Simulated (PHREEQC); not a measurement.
Consider water at 25 °C with 0.0012 mol/kgw Na2B4O7 and 0.062 mol/kgw KBr. Closed to the air; pH follows from the charge balance.

Equilibrium calculation in PHREEQC: Pitzer model, pitzer.dat.

Task: Give the saturation index SI = log(IAP/K) of Boric_acid,s (B(OH)3), NaBO2:4H2O (NaBO2:4H2O), before anything precipitates. Which could form?

Result: Boric_acid,s -2.59; NaBO2:4H2O -5.77. All of them are undersaturated. (pH 9.14.)
